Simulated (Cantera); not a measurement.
Cantera with NASA thermochemical tables; ideal gases at 1 bar, condensed phases pure. Values are per mole of reaction as written; species without (g) are pure solids or liquids, kept so even where they would boil at 1 bar.

2 MgBr2 + O2(g) ⇌ 2 Br2(g) + 2 MgO

```json
[
 {"T (K)": "500", "ΔH° (kJ)": "-97.5", "ΔS° (J/K)": "91.6", "ΔG° (kJ)": "-143.3", "log10 K": "14.97", "condensed phases": "MgBr2(s), MgO(s)"},
 {"T (K)": "650", "ΔH° (kJ)": "___", "ΔS° (J/K)": "___", "ΔG° (kJ)": "___", "log10 K": "___", "condensed phases": "MgBr2(s), MgO(s)"},
 {"T (K)": "800", "ΔH° (kJ)": "-105.4", "ΔS° (J/K)": "79.3", "ΔG° (kJ)": "-168.8", "log10 K": "11.02", "condensed phases": "MgBr2(s), MgO(s)"},
 {"T (K)": "950", "ΔH° (kJ)": "-109.8", "ΔS° (J/K)": "74.2", "ΔG° (kJ)": "-180.3", "log10 K": "9.91", "condensed phases": "MgBr2(s), MgO(s)"},
 {"T (K)": "1100", "ΔH° (kJ)": "-197.2", "ΔS° (J/K)": "-14.2", "ΔG° (kJ)": "-181.6", "log10 K": "8.62", "condensed phases": "MgBr2(l), MgO(s)"},
 {"T (K)": "1250", "ΔH° (kJ)": "-206.9", "ΔS° (J/K)": "-22.5", "ΔG° (kJ)": "-178.8", "log10 K": "7.47", "condensed phases": "MgBr2(l), MgO(s)"},
 {"T (K)": "1400", "ΔH° (kJ)": "___", "ΔS° (J/K)": "___", "ΔG° (kJ)": "___", "log10 K": "___", "condensed phases": "MgBr2(l), MgO(s)"},
 {"T (K)": "1550", "ΔH° (kJ)": "-225.8", "ΔS° (J/K)": "-36.1", "ΔG° (kJ)": "-169.9", "log10 K": "5.73", "condensed phases": "MgBr2(l), MgO(s)"}
]
```

Fill in the missing entries.


- 650, ΔH° (kJ): -101.3
- 650, ΔS° (J/K): 84.9
- 650, ΔG° (kJ): -156.5
- 650, log10 K: 12.58
- 1400, ΔH° (kJ): -216.5
- 1400, ΔS° (J/K): -29.7
- 1400, ΔG° (kJ): -174.9
- 1400, log10 K: 6.52
